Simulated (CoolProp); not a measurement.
A single-stage vapour-compression cycle with R1234ze(E): evaporating at 286.15 K (dew point), condensing at 313.15 K (bubble point), superheat 5 K, subcooling 5 K, compressor efficiency 0.75, no pressure losses. Each further row changes one setting.

Values from CoolProp's reference Helmholtz-energy equation of state, Thol 2016.

```
case                              cooling COP  pressure ratio  discharge temperature (K)  refrigerating effect (kJ/kg)  volumetric capacity (kJ/m³)
--------------------------------  -----------  --------------  -------------------------  ----------------------------  ---------------------------
as stated                                7.17            2.25                      321.5                           150                         2650
evaporating temperature 291.15 K            …            1.91                      320.7                           153                         3170
condensing temperature 308.15 K          9.05            1.96                          …                           157                         2780
subcooling 10 K                          7.51            2.25                      321.5                           157                            …
superheat 15 K                           7.25            2.25                      331.5                             …                         2690
compressor efficiency 0.65               6.22            2.25                      324.5                           150                         2650
```

Q: Complete the blanks.

A: 
- evaporating temperature 291.15 K, cooling COP: 9.16
- condensing temperature 308.15 K, discharge temperature (K): 316.0
- subcooling 10 K, volumetric capacity (kJ/m³): 2770
- superheat 15 K, refrigerating effect (kJ/kg): 159
